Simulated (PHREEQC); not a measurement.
Dissolve 0.019 mol NH4HF2, 0.00031 mol H2SiF6, 0.048 mol H3BO3 and 0.017 mol H2SO4 per kg of water at 25 °C. It is in equilibrium with CO2 at log p = -2 (atm). Otherwise closed; pH follows from the charge balance.

Computed with PHREEQC (ion-association model, phreeqc.dat).

### Question
Give the saturation index SI = log(IAP/K) of Quartz (SiO2), Chalcedony (SiO2), SiO2(a) (SiO2), before anything precipitates. Which could form?

### Answer
Quartz +0.25; Chalcedony -0.18; SiO2(a) -1.02. Supersaturated: Quartz. (pH 1.82.)

SiF6-2 is the database's only silicon fluoride. Real BF4- forms and hydrolyses slowly; the run takes it at equilibrium.

A positive SI says that a solid can form, not how fast.
